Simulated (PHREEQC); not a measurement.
Dissolve 140 mmol/kgw ZnCl2, 13 mmol/kgw H3BO3 and 7.2 mmol/kgw FeSO4 at 25 °C. Closed to the air; pH follows from the charge balance.

The numbers come from PHREEQC with the ion-association model, phreeqc.dat.

Give the saturation index SI = log(IAP/K) of Melanterite (FeSO4:7H2O), Zn(OH)2(e) (Zn(OH)2), before anything precipitates. Which could form?

Melanterite -3.75; Zn(OH)2(e) -3.21. All of them are undersaturated. (pH 4.93.)

A positive SI says that a solid can form, not how fast.
